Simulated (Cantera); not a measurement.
Charge: 1 mol CHF3, 0.34 mol HCl, held at 75.0 Torr.

Equilibrium computed with Cantera from the NASA thermochemical tables; the gas is ideal and each condensed phase is pure. Candidate condensed phases: C, C6H6, C7H8, C8H18; 118 gas species. Gases not in the tables: C2F6 and larger saturated fluorocarbons. The numbers say what is thermodynamically allowed, not how fast it happens. All values below are at 2100 K.

Base state: HF 0.622, CF4 0.175, Cl 0.147, CF2 0.0324, F 0.0102, HCl 0.00739, CF3 0.00266, Cl2 0.00192 (mole fractions); condensed: C(graphite).

Q: What changes in the equilibrium state with this change: 1.5 mol CH4 added?

A: 
| species | before | after |
|---|---|---|
| HF | 0.622 | 0.560 |
| H2 | 1.32e-7 | 0.370 |
| HCl | 0.00739 | 0.0627 |
| CF4 | 0.175 | <1e-9 |
| Cl | 0.147 | 0.000747 |
| CF2 | 0.0324 | 9.41e-9 |
| F | 0.0102 | 5.49e-6 |
| CF3 | 0.00266 | <1e-9 |
| CClF3 | 0.000846 | <1e-9 |
| C(graphite), mol | 0.550 | 2.49 |
